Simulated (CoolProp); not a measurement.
A single-stage vapour-compression cycle with the fluid: evaporating at 230.15 K (dew point), condensing at 282.15 K (bubble point), superheat 10 K, subcooling 5 K, compressor efficiency 0.9, no pressure losses. The same conditions are run with several fluids, on thermodynamics alone (safety and materials aside).

The numbers come from the reference Helmholtz-energy equation of state of each fluid (CH3F (R41): Lemmon 2006; vinyl chloride: Thol 2022; cis-2-butene: Lemmon 2005; R13: Platzer 1990; R236FA: Pan 2012; R1234yf: Lemmon 2022) in CoolProp. The equations of Platzer and Polt are older, rougher fits.

```
fluid           cooling COP  pressure ratio  discharge temperature (K)  refrigerating effect (kJ/kg)  volumetric capacity (kJ/m³)
--------------  -----------  --------------  -------------------------  ----------------------------  ---------------------------
CH3F (R41)             2.95            5.04                      356.6                           335                         3240
vinyl chloride            ?            9.28                      353.5                           316                            ?
cis-2-butene           3.44               ?                      321.2                           371                          116
R13                    2.75            4.54                          ?                             ?                         2640
R236FA                 3.30            12.6                      295.3                           131                          123
R1234yf                   ?            7.91                      297.8                           137                          430
```

Q: What belongs in the gaps?

A: 
- vinyl chloride, cooling COP: 3.36
- vinyl chloride, volumetric capacity (kJ/m³): 256
- cis-2-butene, pressure ratio: 11.1
- R13, discharge temperature (K): 310.5
- R13, refrigerating effect (kJ/kg): 82.8
- R1234yf, cooling COP: 3.26
